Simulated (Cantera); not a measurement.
Cantera with NASA thermochemical tables; ideal gases at 1 bar, condensed phases pure. Values are per mole of reaction as written; species without (g) are pure solids or liquids, kept so even where they would boil at 1 bar. VO: taken at fixed stoichiometry.

2 V₂O₃ + 3 H₂(g) = 4 V + 3 H₂O₂(g), with ΔH° = 2028.5 kJ and ΔS° = 230.5 J/K at 300 K.

How far is the shortcut ΔG° ≈ ΔH°(300 K) − T·ΔS°(300 K) from the full temperature-dependent value at 748, 798, 848, 898, 948, 998 K?


```
T (K)  shortcut (kJ)  full (kJ)  difference (kJ)  difference in log10 K
-----  -------------  ---------  ---------------  ---------------------
748           1856.1     1873.8            -17.7                   1.24
798           1844.6     1865.8            -21.2                   1.39
848           1833.1     1858.0            -24.9                   1.54
898           1821.5     1850.4            -28.8                   1.68
948           1810.0     1842.9            -32.9                   1.81
998           1798.5     1835.6            -37.1                   1.94
```
The shortcut ignores the heat-capacity change of the reaction.
